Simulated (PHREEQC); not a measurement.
PHREEQC input (ion-association model, wateq4f.dat):

```
SOLUTION 1
  temp 20
  units mol/kgw
  pH 7 charge
  S(6) 0.002
  Na 0.0202
  C(4) 0.0091
END
```

Output (species under 1e-12 mol/kgw left out):

```
Initial solution 1.

-----------------------------Solution composition------------------------------

	Elements           Molality       Moles

	C(4)              9.100e-03   9.100e-03
	Na                2.020e-02   2.020e-02
	S(6)              2.000e-03   2.000e-03

----------------------------Description of solution----------------------------

                                       pH  =  10.592      Charge balance
                                       pe  =   4.000
                        Activity of water  =   0.999
                 Ionic strength (mol/kgw)  =   2.698e-02
                       Mass of water (kg)  =   1.000e+00
                 Total alkalinity (eq/kg)  =   1.620e-02
                       Total CO2 (mol/kg)  =   9.100e-03
                       Temperature (°C)  =  20.00
                  Electrical balance (eq)  =  -2.271e-12
 Percent error, 100*(Cat-|An|)/(Cat+|An|)  =  -0.00
                               Iterations  =   8
                                  Total H  = 1.110151e+02
                                  Total O  = 5.554183e+01

----------------------------Distribution of species----------------------------

                                               Log       Log       Log    mole V
   Species          Molality    Activity  Molality  Activity     Gamma  cm³/mol

   OH-             3.117e-04   2.654e-04    -3.506    -3.576    -0.070     (0)
   H+              2.909e-11   2.557e-11   -10.536   -10.592    -0.056      0.00
   H2O             5.551e+01   9.995e-01     1.744    -0.000     0.000     18.05
C(4)          9.100e-03
   CO3-2           5.892e-03   3.257e-03    -2.230    -2.487    -0.257     (0)
   HCO3-           2.293e-03   1.977e-03    -2.640    -2.704    -0.064     (0)
   NaCO3-          8.964e-04   7.729e-04    -3.048    -3.112    -0.064     (0)
   NaHCO3          1.820e-05   1.831e-05    -4.740    -4.737     0.003     (0)
   CO2             1.211e-07   1.219e-07    -6.917    -6.914     0.003     (0)
Na            2.020e-02
   Na+             1.919e-02   1.647e-02    -1.717    -1.783    -0.066     (0)
   NaCO3-          8.964e-04   7.729e-04    -3.048    -3.112    -0.064     (0)
   NaSO4-          9.633e-05   8.306e-05    -4.016    -4.081    -0.064     (0)
   NaHCO3          1.820e-05   1.831e-05    -4.740    -4.737     0.003     (0)
S(6)          2.000e-03
   SO4-2           1.904e-03   1.039e-03    -2.720    -2.983    -0.263     (0)
   NaSO4-          9.633e-05   8.306e-05    -4.016    -4.081    -0.064     (0)
   HSO4-           2.708e-12   2.322e-12   -11.567   -11.634    -0.067     (0)

------------------------------Saturation indices-------------------------------

  Phase               SI** log IAP   log K(293 K,   1 atm)

  CO2(g)           -5.51     -6.91   -1.41  CO2
  H2(g)           -29.18    -32.31   -3.13  H2
  H2O(g)           -1.64     -0.00    1.64  H2O
  Mirabilite       -5.20     -6.55   -1.35  Na2SO4:10H2O
  Nahcolite        -3.89     -4.49   -0.59  NaHCO3
  Natron           -4.55     -6.06   -1.51  Na2CO3:10H2O
  O2(g)           -26.54    -29.40   -2.85  O2
  Thenardite       -6.38     -6.55   -0.17  Na2SO4
  Thermonatrite    -6.21     -6.05    0.16  Na2CO3:H2O
  Trona            -9.97    -10.54   -0.57  NaHCO3:Na2CO3:2H2O

**For a gas, SI = log10(fugacity). Fugacity = pressure * phi / 1 atm.
  For ideal gases, phi = 1.
```

Precipitation was switched off in this run. Complexes and solids missing from the database can't appear. Rows of some solids may be left out of the saturation table. The pe isn't typed and stays at its default of 4, so the indices of metals, sulfur and redox gases mean little.
